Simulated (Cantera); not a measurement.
An adiabatic, constant-pressure homogeneous reactor starts with CH4 : C2H6 : O2 : N2 : CO2 = 1 : 0.071 : 3.75 : 12 : 1.7 (molar parts), at 1223 K and 0.560 bar.

Model: GRI-Mech 3.0 (53 species, 325 reactions), integrated in Cantera.

One state of this run: T (K) = 2294; x CH4 = <1e-12; x C2H6 = <1e-12; x O2 = 0.0780; x HCO = 3.60e-10; x CH2CO = <1e-12; x H2O2 = 1.03e-7. x: mole fraction; the columns are a selection and need not sum to one.

Q: Which value of t (s) does it belong to?
A) 4.00e-6
B) 1.24
C) 1.94e-5
D) 0.00222

A: B, 1.24
